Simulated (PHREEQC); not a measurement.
PHREEQC input (ion-association model, wateq4f.dat):

```
SOLUTION_SPECIES
  PO4-3 + 3H+ = H3PO4  # constants of phreeqc.dat
    -log_k 21.721
    -delta_h -10.1 kJ
SOLUTION 1
  temp 10
  units mol/kgw
  pH 7 charge
  P 0.0011
  Na 0.0011
  N(5) 0.057
  As(5) 0.091
  Ca 0.0027
END
```

Output:

```
Initial solution 1.

-----------------------------Solution composition------------------------------

	Elements           Molality       Moles

	As(5)             9.100e-02   9.100e-02
	Ca                2.700e-03   2.700e-03
	N(5)              5.700e-02   5.700e-02
	Na                1.100e-03   1.100e-03
	P                 1.100e-03   1.100e-03

----------------------------Description of solution----------------------------

                                       pH  =   1.283      Charge balance
                                       pe  =   4.000
                        Activity of water  =   0.996
                 Ionic strength (mol/kgw)  =   7.113e-02
                       Mass of water (kg)  =   1.000e+00
                 Total alkalinity (eq/kg)  =  -1.426e-01
                       Temperature (°C)  =  10.00
                  Electrical balance (eq)  =  -9.818e-13
 Percent error, 100*(Cat-|An|)/(Cat+|An|)  =  -0.00
                               Iterations  =  12
                                  Total H  = 1.113392e+02
                                  Total O  = 5.604562e+01

----------------------------Distribution of species----------------------------

                                               Log       Log       Log    mole V
   Species          Molality    Activity  Molality  Activity     Gamma  cm³/mol

   H+              6.193e-02   5.217e-02    -1.208    -1.283    -0.074      0.00
   OH-             7.062e-14   5.586e-14   -13.151   -13.253    -0.102     (0)
   H2O             5.551e+01   9.963e-01     1.744    -0.002     0.000     18.02
As(5)         9.100e-02
   H3AsO4          7.975e-02   8.107e-02    -1.098    -1.091     0.007     (0)
   H2AsO4-         1.125e-02   9.057e-03    -1.949    -2.043    -0.094     (0)
   HAsO4-2         2.669e-08   1.121e-08    -7.574    -7.950    -0.377     (0)
   AsO4-3          2.296e-18   3.260e-19   -17.639   -18.487    -0.848     (0)
Ca            2.700e-03
   Ca+2            2.696e-03   1.181e-03    -2.569    -2.928    -0.358     (0)
   CaH2PO4+        4.017e-06   3.263e-06    -5.396    -5.486    -0.090     (0)
   CaHPO4          7.558e-11   7.683e-11   -10.122   -10.114     0.007     (0)
   CaOH+           4.576e-15   3.743e-15   -14.339   -14.427    -0.087     (0)
   CaPO4-          3.185e-18   2.587e-18   -17.497   -17.587    -0.090     (0)
H(0)          4.437e-14
   H2              2.219e-14   2.255e-14   -13.654   -13.647     0.007     (0)
N(5)          5.700e-02
   NO3-            5.700e-02   4.473e-02    -1.244    -1.349    -0.105     (0)
Na            1.100e-03
   Na+             1.100e-03   8.876e-04    -2.959    -3.052    -0.093     (0)
   NaHPO4-         3.396e-13   2.758e-13   -12.469   -12.559    -0.090     (0)
O(0)          0.000e+00
   O2              0.000e+00   0.000e+00   -70.194   -70.187     0.007     (0)
P             1.100e-03
   H3PO4           9.158e-04   9.310e-04    -3.038    -3.031     0.007     (0)
   H2PO4-          1.801e-04   1.463e-04    -3.744    -3.835    -0.090     (0)
   CaH2PO4+        4.017e-06   3.263e-06    -5.396    -5.486    -0.090     (0)
   HPO4-2          3.737e-10   1.594e-10    -9.428    -9.798    -0.370     (0)
   CaHPO4          7.558e-11   7.683e-11   -10.122   -10.114     0.007     (0)
   NaHPO4-         3.396e-13   2.758e-13   -12.469   -12.559    -0.090     (0)
   CaPO4-          3.185e-18   2.587e-18   -17.497   -17.587    -0.090     (0)
   PO4-3           6.833e-21   1.004e-21   -20.165   -20.998    -0.833     (0)

------------------------------Saturation indices-------------------------------

  Phase               SI** log IAP   log K(283 K,   1 atm)

  As2O5(cr)       -10.70     -2.18    8.52  As2O5
  Ca3(AsO4)2:4w   -26.86    -45.76  -18.91  Ca3(AsO4)2:4H2O
  H2(g)           -10.57    -13.65   -3.08  H2
  H2O(g)           -1.92     -0.00    1.92  H2O
  Hydroxyapatite  -36.89    -38.90   -2.02  Ca5(PO4)3OH
  O2(g)           -67.42    -70.19   -2.77  O2
  Portlandite     -24.37     -0.37   24.00  Ca(OH)2

**For a gas, SI = log10(fugacity). Fugacity = pressure * phi / 1 atm.
  For ideal gases, phi = 1.
```

Precipitation was switched off in this run. Species that the database lacks are ignored. H3PO4, which wateq4f.dat lacks, is added to it with the constant of phreeqc.dat. Constants without temperature data keep their 25 °C values here. The database has no arsenate complexes of Ca. Rows of some solids may be left out of the saturation table. The pe isn't typed and stays at its default of 4, so the indices of metals, sulfur and redox gases mean little. Solids whose constants lack an enthalpy keep their 25 °C log K in the table.
